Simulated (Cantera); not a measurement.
A closed system holds: 1 mol CH3SiCl3, a varied amount of H2, equilibrated at 0.540 bar.

These are equilibrium values from Cantera (NASA tables, ideal gas, pure condensed phases), not measurements of a reactor. Candidate condensed phases: C, C6H6, C7H8, C8H18, Si, SiC; 109 gas species. The feed counts by its element totals alone. The tables' values for SiCl3 are old estimates. Equilibrium is a limit: real reactors are often held back by kinetics, nucleation or transport.

Question: What condenses at these points (T in K, n(H2) in mol): (1925, 520); (2150, 520); (2525, 330); (2300, 210); (2075, 210)?

Answer: 
| T (K) | n(H2) in mol | condensed phases | Si condensed (%) |
|---|---|---|---|
| 1925 | 520 | SiC | 96.8 |
| 2150 | 520 | SiC | 83.0 |
| 2525 | 330 | gas only | 0.0 |
| 2300 | 210 | SiC | 71.6 |
| 2075 | 210 | SiC | 94.9 |
